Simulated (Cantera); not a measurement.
Cantera with NASA thermochemical tables; ideal gases at 1 bar, condensed phases pure. Values are per mole of reaction as written; species without (g) are pure solids or liquids, kept so even where they would boil at 1 bar.

7 HgO + 2 NH3(g) ⇌ N2O(g) + 7 Hg(g) + 3 H2O2(g), with ΔH° = 829.6 kJ and ΔS° = 1270.5 J/K at 300 K.

Task: How far is the shortcut ΔG° ≈ ΔH°(300 K) − T·ΔS°(300 K) from the full temperature-dependent value at 498, 548, 598, 648, 698, 748, 798, 848, 898, 948 K?

Result: 
```csv
T (K),shortcut (kJ),full (kJ),difference (kJ),difference in log10 K
498,196.9,201.3,-4.4,0.46
548,133.4,140.2,-6.8,0.65
598,69.9,79.6,-9.7,0.85
648,6.3,19.5,-13.1,1.06
698,-57.2,-40.2,-17.0,1.27
748,-120.7,-99.4,-21.3,1.49
798,-184.2,-158.2,-26.1,1.71
848,-247.8,-216.5,-31.2,1.92
898,-311.3,-274.5,-36.8,2.14
948,-374.8,-332.1,-42.7,2.35
```
The shortcut ignores the heat-capacity change of the reaction.
